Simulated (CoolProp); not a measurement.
A simple Rankine cycle with CF3OCH3 (HFE-143m): condensing at 320.15 K, boiler at 2.98 MPa, turbine inlet 382.7 K, turbine efficiency 0.8, pump efficiency 0.8, no recuperator. Each further row changes one setting.

Model: reference Helmholtz-energy equation of state, Akasaka 2012, in CoolProp.

```
case                             thermal efficiency (%)  net work (kJ/kg)  heat in (kJ/kg)  turbine exit temperature (K)  volume ratio over the turbine
-------------------------------  ----------------------  ----------------  ---------------  ----------------------------  -----------------------------
as stated                                    (withheld)        (withheld)              195                         338.7                           3.32
turbine inlet 402.7 K                               8.3              18.6              226                    (withheld)                     (withheld)
condensing temperature 312.15 K              (withheld)              19.3              207                    (withheld)                           4.12
boiler pressure 2.09 MPa                            5.9              12.5              213                         357.5                           2.10
turbine efficiency 0.7                              6.9        (withheld)              195                         340.6                           3.35
```

Q: What belongs in the gaps?

A: 
- as stated, thermal efficiency (%): 8.1
- as stated, net work (kJ/kg): 15.8
- turbine inlet 402.7 K, turbine exit temperature (K): 362.6
- turbine inlet 402.7 K, volume ratio over the turbine: 3.11
- condensing temperature 312.15 K, thermal efficiency (%): 9.3
- condensing temperature 312.15 K, turbine exit temperature (K): 331.9
- turbine efficiency 0.7, net work (kJ/kg): 13.5
